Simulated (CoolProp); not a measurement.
The fluid at 293.15 K and 0.0888 MPa is compressed adiabatically to 0.406 MPa with isentropic efficiency 0.9. The same conditions are run with several fluids, on thermodynamics alone (safety and materials aside).

Values from CoolProp's reference Helmholtz-energy equation of state of each fluid (c-C4F8 (RC318): Platzer 1990; C3F8 (R218): Lemmon 2006; R410A: Lemmon 2003; R1123: Akasaka 2020; ethane: Bücker 2006). The equations of Platzer and Polt are older, rougher fits. Blends and air are pseudo-pure fits.

```tsv
fluid	work (kJ/kg)	final temperature (K)	final density (kg/m³)
c-C4F8 (RC318)	(withheld)	322.8	(withheld)
C3F8 (R218)	(withheld)	323.6	(withheld)
R410A	62.0	(withheld)	9.87
R1123	54.1	(withheld)	11.5
ethane	152	375.4	(withheld)
```

Question: Some entries are withheld; supply them.

Answer: 
- c-C4F8 (RC318), work (kJ/kg): 20.3
- c-C4F8 (RC318), final density (kg/m³): 33.6
- C3F8 (R218), work (kJ/kg): 22.0
- C3F8 (R218), final density (kg/m³): 30.4
- R410A, final temperature (K): 368.2
- R1123, final temperature (K): 356.5
- ethane, final density (kg/m³): 3.97
